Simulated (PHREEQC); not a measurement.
PHREEQC input (ion-association model, phreeqc.dat):

```
SOLUTION 1
  temp 25
  units mol/kgw
  pH 7 charge
  Li 0.02
  C(4) 0.180028
  Na 0.36
END
```

Output:

```
Initial solution 1.

-----------------------------Solution composition------------------------------

	Elements           Molality       Moles

	C(4)              1.800e-01   1.800e-01
	Li                2.000e-02   2.000e-02
	Na                3.600e-01   3.600e-01

----------------------------Description of solution----------------------------

                                       pH  =  12.127      Charge balance
                                       pe  =   4.000
    Specific Conductance (µS/cm,  25°C)  = 21208
                        Density (g/cm³)  =   1.01694
                               Volume (L)  =   1.00258
                        Activity of water  =   0.992
                 Ionic strength (mol/kgw)  =   3.616e-01
                       Mass of water (kg)  =   1.000e+00
                 Total alkalinity (eq/kg)  =   3.800e-01
                       Total CO2 (mol/kg)  =   1.800e-01
                       Temperature (°C)  =  25.00
                  Electrical balance (eq)  =   3.822e-13
 Percent error, 100*(Cat-|An|)/(Cat+|An|)  =   0.00
                               Iterations  =  10
                                  Total H  = 1.110334e+02
                                  Total O  = 5.606674e+01

----------------------------Distribution of species----------------------------

                                               Log       Log       Log    mole V
   Species          Molality    Activity  Molality  Activity     Gamma  cm³/mol

   OH-             2.044e-02   1.346e-02    -1.690    -1.871    -0.181     -3.18
   H+              9.617e-13   7.458e-13   -12.017   -12.127    -0.110      0.00
   H2O             5.551e+01   9.918e-01     1.744    -0.004     0.000     18.07
C(4)          1.800e-01
   NaCO3-          9.894e-02   7.231e-02    -1.005    -1.141    -0.136      1.20
   CO3-2           8.059e-02   2.054e-02    -1.094    -1.687    -0.594     -2.95
   HCO3-           4.598e-04   3.267e-04    -3.337    -3.486    -0.148     26.05
   NaHCO3          3.195e-05   3.473e-05    -4.495    -4.459     0.036      1.80
   CO2             5.082e-10   5.524e-10    -9.294    -9.258     0.036     34.43
   (CO2)2          5.153e-21   5.600e-21   -20.288   -20.252     0.036     68.87
H(0)          7.246e-36
   H2              3.623e-36   3.938e-36   -35.441   -35.405     0.036     28.61
Li            2.000e-02
   Li+             2.000e-02   1.448e-02    -1.699    -1.839    -0.140     -0.89
Na            3.600e-01
   Na+             2.610e-01   1.890e-01    -0.583    -0.723    -0.140     -0.75
   NaCO3-          9.894e-02   7.231e-02    -1.005    -1.141    -0.136      1.20
   NaHCO3          3.195e-05   3.473e-05    -4.495    -4.459     0.036      1.80
   NaOH            2.341e-13   2.544e-13   -12.631   -12.594     0.036     (0)
O(0)          4.867e-22
   O2              2.433e-22   2.645e-22   -21.614   -21.578     0.036     30.40

------------------------------Saturation indices-------------------------------

  Phase               SI** log IAP   log K(298 K,   1 atm)

  CO2(g)           -7.79     -9.26   -1.47  CO2
  H2(g)           -32.30    -35.40   -3.10  H2
  H2O(g)           -1.51     -0.00    1.50  H2O
  O2(g)           -18.69    -21.58   -2.89  O2

**For a gas, SI = log10(fugacity). Fugacity = pressure * phi / 1 atm.
  For ideal gases, phi = 1.
```

No solid was allowed to form. Rows of some solids may be left out of the saturation table. The pe isn't typed and stays at its default of 4, so the indices of metals, sulfur and redox gases mean little.
